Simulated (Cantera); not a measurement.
Input (Python, Cantera):

```python
import numpy as np
import cantera as ct

gas = ct.Solution("gri30.yaml")
gas.TPX = 950, 190000, {'C2H4': 0.0022, 'O2': 0.027, 'N2': 1}
reactor = ct.IdealGasConstPressureReactor(gas, energy="off", clone=False)
net = ct.ReactorNet([reactor])
net.rtol, net.atol = 1e-08, 1e-18
show = ['C2H4', 'O2', 'CO', 'HCO', 'HO2', 'OH', 'H']
times = np.geomspace(3e-06, 50, 10)

steps = ct.SolutionArray(gas, extra=["t"])
rows = []
print(f"{'t/s':>10s}{'T/K':>9s}{'P/Pa':>11s}" + "".join(f"{s:>11s}" for s in show))
for t in times:
    while net.time < t:
        t_next = net.step()
        steps.append(gas.state, t=t_next)
    rows.append([np.interp(t, steps.t, y) for y in (steps.T, steps.P, *steps(*show).X.T)])
    print(f"{t:10.3e}{rows[-1][0]:9.1f}{rows[-1][1]:11.4g}" + "".join(f"{x:11.3e}" for x in rows[-1][2:]))
rate = np.gradient(steps.T, steps.t)
print("integrator steps:", len(steps.t))
if steps.T.max() > steps.T[0] + 200:
    print(f"time of steepest temperature rise: {steps.t[rate.argmax()]:.4e} s")
gas.TPX = 950, 190000, {'C2H4': 0.0022, 'O2': 0.027, 'N2': 1}
gas.equilibrate("TP")
print(f"equilibrium (TP): T = {gas.T:.1f} K  " + "  ".join(f"{s} {gas[s].X[0]:.3e}" for s in show))
```

It prints:

```
       t/s      T/K       P/Pa       C2H4         O2         CO        HCO        HO2         OH          H
 3.000e-06    950.0    1.9e+05  2.138e-03  2.623e-02  1.469e-19  5.638e-21  2.046e-19  2.004e-20  1.744e-19
 1.903e-05    950.0    1.9e+05  2.138e-03  2.623e-02  1.578e-18  1.159e-20  2.586e-18  2.416e-19  6.536e-19
 1.208e-04    950.0    1.9e+05  2.138e-03  2.623e-02  1.577e-17  2.008e-20  2.886e-17  1.106e-18  1.228e-18
 7.663e-04    950.0    1.9e+05  2.138e-03  2.623e-02  1.263e-16  2.172e-20  2.343e-16  1.273e-18  1.291e-18
 4.862e-03    950.0    1.9e+05  2.138e-03  2.623e-02  9.440e-16  2.736e-20  1.711e-15  1.702e-18  1.517e-18
 3.085e-02    950.0    1.9e+05  2.138e-03  2.623e-02  9.243e-15  4.889e-20  1.570e-14  3.361e-18  2.465e-18
 1.957e-01    950.0    1.9e+05  2.138e-03  2.623e-02  1.069e-13  9.620e-20  1.694e-13  7.236e-18  5.790e-18
 1.242e+00    950.0    1.9e+05  2.138e-03  2.623e-02  5.565e-12  2.045e-18  7.861e-12  1.692e-16  1.554e-16
 7.880e+00    950.0    1.9e+05  9.468e-12  2.076e-02  1.902e-03  5.937e-14  9.764e-07  1.205e-08  1.429e-09
 5.000e+01    950.0    1.9e+05  1.204e-21  1.993e-02  2.294e-04  2.928e-16  2.705e-07  6.502e-09  9.744e-11
integrator steps: 2098
equilibrium (TP): T = 950.0 K  C2H4 1.977e-76  O2 1.982e-02  CO 2.255e-13  HCO 5.379e-30  HO2 1.659e-11  OH 4.025e-09  H 2.582e-16
```

Model: GRI-Mech 3.0 (53 species, 325 reactions), integrated in Cantera. GRI-Mech 3.0 was tuned for natural gas; its chemistry of ethylene as a main component is partial and can be far from experiment. Below about 1000 K GRI-Mech 3.0 lacks low-temperature oxidation paths.
